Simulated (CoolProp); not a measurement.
The fluid at 286.03 K and 16.3 MPa flows at 1.1 m/s in a round tube of 4.6 mm bore and 0.25 µm roughness, fully developed (64/Re and Nu = 3.66 if laminar; Colebrook and Gnielinski if turbulent). The same conditions are run with several fluids, on thermodynamics alone (safety and materials aside).

The numbers come from the reference Helmholtz-energy equation of state of each fluid (CHF3 (R23): Penoncello 2003; C2F6 (R116): Lemmon 2006; R227EA: Lemmon 2016; R143a: Lemmon and Jacobsen 2000; sulfur hexafluoride: Guder 2009) in CoolProp.

```csv
fluid,Reynolds number,Darcy friction factor,pressure drop (Pa/m),heat-transfer coefficient (W/(m² K)),mass flow (kg/h)
CHF3 (R23),49800,0.0211,3100,3410,73.4
C2F6 (R116),38500,0.0223,3850,2350,86.2
R227EA,20600,0.0258,5140,2150,99.7
R143a,35100,0.0228,3170,2910,69.6
sulfur hexafluoride,36400,0.0226,4890,2690,108
```

Transport values come from each fluid's own correlations; those of C2F6 (R116), R227EA, R143a are estimates that may be off by 10 % or more.
